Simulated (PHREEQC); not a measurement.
PHREEQC input (ion-association model, phreeqc.dat):

```
SOLUTION 1
  temp 25
  units mol/kgw
  pH 7 charge
  C(4) 0.19
  Na 0.19
END
```

Output:

```
Initial solution 1.

-----------------------------Solution composition------------------------------

	Elements           Molality       Moles

	C(4)              1.900e-01   1.900e-01
	Na                1.900e-01   1.900e-01

----------------------------Description of solution----------------------------

                                       pH  =   7.928      Charge balance
                                       pe  =   4.000
    Specific Conductance (µS/cm,  25°C)  = 13413
                        Density (g/cm³)  =   1.00849
                               Volume (L)  =   1.00735
                        Activity of water  =   0.994
                 Ionic strength (mol/kgw)  =   1.804e-01
                       Mass of water (kg)  =   1.000e+00
                 Total alkalinity (eq/kg)  =   1.900e-01
                       Total CO2 (mol/kg)  =   1.900e-01
                       Temperature (°C)  =  25.00
                  Electrical balance (eq)  =  -2.854e-14
 Percent error, 100*(Cat-|An|)/(Cat+|An|)  =  -0.00
                               Iterations  =   6
                                  Total H  = 1.111957e+02
                                  Total O  = 5.607286e+01

----------------------------Distribution of species----------------------------

                                               Log       Log       Log    mole V
   Species          Molality    Activity  Molality  Activity     Gamma  cm³/mol

   OH-             1.190e-06   8.514e-07    -5.924    -6.070    -0.146     -3.54
   H+              1.474e-08   1.181e-08    -7.832    -7.928    -0.096      0.00
   H2O             5.551e+01   9.937e-01     1.744    -0.003     0.000     18.07
C(4)          1.900e-01
   HCO3-           1.738e-01   1.308e-01    -0.760    -0.883    -0.124     25.47
   NaHCO3          9.495e-03   9.898e-03    -2.022    -2.004     0.018      1.80
   CO2             3.353e-03   3.495e-03    -2.475    -2.457     0.018     34.43
   NaCO3-          1.733e-03   1.301e-03    -2.761    -2.886    -0.124      0.18
   CO3-2           1.620e-03   5.191e-04    -2.791    -3.285    -0.494     -3.70
   (CO2)2          2.151e-07   2.243e-07    -6.667    -6.649     0.018     68.87
H(0)          1.896e-27
   H2              9.479e-28   9.881e-28   -27.023   -27.005     0.018     28.61
Na            1.900e-01
   Na+             1.788e-01   1.346e-01    -0.748    -0.871    -0.123     -0.96
   NaHCO3          9.495e-03   9.898e-03    -2.022    -2.004     0.018      1.80
   NaCO3-          1.733e-03   1.301e-03    -2.761    -2.886    -0.124      0.18
   NaOH            1.099e-17   1.146e-17   -16.959   -16.941     0.018     (0)
O(0)          8.090e-39
   O2              4.045e-39   4.216e-39   -38.393   -38.375     0.018     30.40

------------------------------Saturation indices-------------------------------

  Phase               SI** log IAP   log K(298 K,   1 atm)

  CO2(g)           -0.99     -2.46   -1.47  CO2
  H2(g)           -23.90    -27.01   -3.10  H2
  H2O(g)           -1.51     -0.00    1.50  H2O
  O2(g)           -35.48    -38.38   -2.89  O2

**For a gas, SI = log10(fugacity). Fugacity = pressure * phi / 1 atm.
  For ideal gases, phi = 1.
```

This is a speciation only: nothing precipitates in the calculation. Complexes and solids missing from the database can't appear. Rows of some solids may be left out of the saturation table. The pe isn't typed and stays at its default of 4, so the indices of metals, sulfur and redox gases mean little.
